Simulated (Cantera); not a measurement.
Charge: 1 mol C2H4, 8.5 mol H2, 13 mol N2, 0.034 mol O2, held at 1398 K and 7.35 Torr.

Method: chemical equilibrium by Gibbs-energy minimisation in Cantera with the NASA 1993 tables (ideal gas, pure condensed phases). Candidate condensed phases: C, C6H6, C7H8, C8H18, H2O; 136 gas species. The numbers say what is thermodynamically allowed, not how fast it happens.

**Question.** What is the equilibrium state?

**Answer.** 
```
Property                Result
-------------------  ---------
x(N2)                    0.551
x(H2)                    0.445
x(CO)                  0.00289
x(HCN)                0.000242
x(H)                   3.19e-5
x(CH4)                 8.49e-6
x(HNC)                 2.86e-6
x(C2H2 (acetylene))    1.09e-6
n(C(graphite))        1.93 mol
gas amount           23.57 mol
```
